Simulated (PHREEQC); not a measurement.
0.035 g of hydrous ferric oxide (600 m²/g; 0.2 weak and 0.005 strong sites per Fe, Dzombak-Morel constants, diffuse double layer) in 1 kg of water with 0.001 mol/kgw of an inert sodium salt and 0.015 mmol/kgw SrCl2 and 0.00072 mmol/kgw CdCl2, at 25 °C; the pH is set by adding NaOH or the inert anion's acid. Oxygen alone is held at its pressure in air (log pO2 = -0.68). No CO2 enters from the air. No solid was allowed to form.

All values are PHREEQC results (ion-association model, wateq4f.dat), not measurements.

Task: Predict Cd sorbed (%) at pH = 3.67, 5, 10.33.

Result: 
```json
[
 {"pH": "3.67", "Cd sorbed (%)": "0.0"},
 {"pH": "5", "Cd sorbed (%)": "0.1"},
 {"pH": "10.33", "Cd sorbed (%)": "100.0"}
]
```

The oxide is taken as insoluble; below pH 4 it would dissolve.
